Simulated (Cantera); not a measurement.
Standard-state values (1 bar) from the NASA 1993 polynomials, evaluated with Cantera. Values are per mole of reaction as written; species without (g) are pure solids or liquids, kept so even where they would boil at 1 bar. TiO: taken at fixed stoichiometry.

5 TiOCl2(g) + H2(g) = 2 HCl(g) + Ti3O5 + 2 TiCl4, with ΔH° = -1524.2 kJ and ΔS° = -727.0 J/K at 300 K.

**Question.** How far is the shortcut ΔG° ≈ ΔH°(300 K) − T·ΔS°(300 K) from the full temperature-dependent value at 473, 483, 493, 503, 513, 523, 533, 543 K?

**Answer.** 
| T (K) | shortcut (kJ) | full (kJ) | difference (kJ) | difference in log10 K |
|---|---|---|---|---|
| 473 | -1180.3 | -1186.1 | 5.8 | -0.64 |
| 483 | -1173.0 | -1179.7 | 6.7 | -0.72 |
| 493 | -1165.7 | -1173.3 | 7.5 | -0.80 |
| 503 | -1158.5 | -1166.9 | 8.5 | -0.88 |
| 513 | -1151.2 | -1160.6 | 9.4 | -0.96 |
| 523 | -1143.9 | -1154.3 | 10.3 | -1.03 |
| 533 | -1136.7 | -1148.0 | 11.3 | -1.11 |
| 543 | -1129.4 | -1141.7 | 12.3 | -1.19 |
The shortcut ignores the heat-capacity change of the reaction.
